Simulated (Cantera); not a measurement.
## Silicon oxide and oxynitride deposition: Si2H6 + O2

Input: 1 mol Si2H6, 0.22 mol O2.

These are equilibrium values from Cantera (NASA tables, ideal gas, pure condensed phases), not measurements of a reactor. Candidate condensed phases: H2O, Si, SiO2; 18 gas species. The feed counts by its element totals alone. Each liquid is taken as pure. Mutual solubility and eutectic melting of coexisting phases are not modelled. The tables hold silica as quartz up to 1696 K and as liquid above; real silica turns to tridymite and cristobalite and melts near 1996 K. Equilibrium is a limit: real reactors are often held back by kinetics, nucleation or transport.

Stable condensed phases:

```
T in K \ P in Pa
              5     21     85    350   1400   5900  24000 100000
   2100       A      A      B      B      B      B      B      B
   2000       A      B      B      B      B      B      B      B
   1900       B      B      B      B      B      B      B      C
   1800       B      B      B      B      B      B      B      C
   1700       B      B      B      B      B      B      C      C
   1600       B      B      B      B      B      C      C      C
   1500       B      B      B      B      C      C      C      C
   1400       B      B      C      C      C      C      C      C
   1300       B      C      C      C      C      C      C      C
   1200       C      C      C      C      C      C      C      C
   1100       C      C      C      C      C      C      C      C
   1000       C      C      C      C      C      C      C      C
    900       C      C      C      C      C      C      C      C
```

A: gas only; B: Si; C: Si + SiO2.
